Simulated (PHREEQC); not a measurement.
Part of a PHREEQC output (ion-association model, wateq4f.dat) (species under 1e-09 mol/kgw left out):

```
Initial solution 1.

-----------------------------Solution composition------------------------------

	Elements           Molality       Moles

	N(-3)             2.800e-03   2.800e-03
	S(6)              1.400e-03   1.400e-03

----------------------------Description of solution----------------------------

                                       pH  =   5.950      Charge balance
                                       pe  =   4.000
                        Activity of water  =   1.000
                 Ionic strength (mol/kgw)  =   4.126e-03
                       Mass of water (kg)  =   1.000e+00
                 Total alkalinity (eq/kg)  =   3.535e-16
                       Temperature (°C)  =  25.00
                  Electrical balance (eq)  =   6.062e-15
 Percent error, 100*(Cat-|An|)/(Cat+|An|)  =   0.00
                               Iterations  =   5
                                  Total H  = 1.110236e+02
                                  Total O  = 5.551182e+01

----------------------------Distribution of species----------------------------

                                               Log       Log       Log    mole V
   Species          Molality    Activity  Molality  Activity     Gamma  cm³/mol

   H+              1.196e-06   1.123e-06    -5.922    -5.950    -0.028      0.00
   OH-             9.565e-09   8.916e-09    -8.019    -8.050    -0.031     (0)
   H2O             5.551e+01   9.999e-01     1.744    -0.000     0.000     18.07
N(-3)         2.800e-03
   NH4+            2.762e-03   2.577e-03    -2.559    -2.589    -0.030     (0)
   NH4SO4-         3.685e-05   3.442e-05    -4.434    -4.463    -0.030     (0)
   NH3             1.308e-06   1.308e-06    -5.883    -5.883     0.000     (0)
S(6)          1.400e-03
   SO4-2           1.363e-03   1.037e-03    -2.865    -2.984    -0.119     (0)
   NH4SO4-         3.685e-05   3.442e-05    -4.434    -4.463    -0.030     (0)
   HSO4-           1.213e-07   1.132e-07    -6.916    -6.946    -0.030     (0)

------------------------------Saturation indices-------------------------------

  Phase               SI** log IAP   log K(298 K,   1 atm)

  H2(g)           -19.90    -23.05   -3.15  H2
  H2O(g)           -1.51     -0.00    1.51  H2O
  NH3(g)           -7.65     -5.88    1.77  NH3
  O2(g)           -43.39    -46.28   -2.89  O2

**For a gas, SI = log10(fugacity). Fugacity = pressure * phi / 1 atm.
  For ideal gases, phi = 1.
```

### Question
What share of the N does its main species hold, and what mean charge does dissolved N carry?

### Answer
NH4+ holds 99 % of the N; over all its species the charge per N is 0.97.

This is a speciation only: nothing precipitates in the calculation. Complexes and solids missing from the database can't appear. Rows of some solids may be left out of the saturation table. The pe isn't typed and stays at its default of 4, so the indices of metals, sulfur and redox gases mean little.
